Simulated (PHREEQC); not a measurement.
Predominance of As at 40 °C: total As 3e-06 mol/kgw, Br 0.01, in an inert sodium salt; pH is set by adding NaOH or an inert acid, and the ionic strength runs from 0.13 to 0.59 mol/kgw over the map. No CO2 enters from the air. The second axis is pe, inside the stability field of water, with full redox equilibrium. The run lets Arsenolite, As_native precipitate or redissolve, and no other solid.  Each point names the form that holds most of the As.

The numbers come from PHREEQC with the ion-association model, wateq4f.dat.

### Question
At pe = -4, how does the predominant form change with pH (grid from 5 to 13, step 1)?

### Answer
As_native (solid) at pH 5; H3AsO3 (aq) at pH 6 to 8; HAsO4-2 at pH 9 to 10; AsO4-3 at pH 11 to 13.

### Question
At pe = 5, how does the predominant form change with pH (grid from 1 to 13, step 1)?

### Answer
H3AsO3 (aq) at pH 1 to 3; H2AsO4- at pH 4 to 6; HAsO4-2 at pH 7 to 10; AsO4-3 at pH 11 to 13.

Phases and species missing from the database can't appear, and slow reactions may keep a real system off this map. Away from 25 °C the constants follow the database's enthalpies or fits; those with neither stay at their 25 °C values. Bromine and chlorine redox is not in the database.
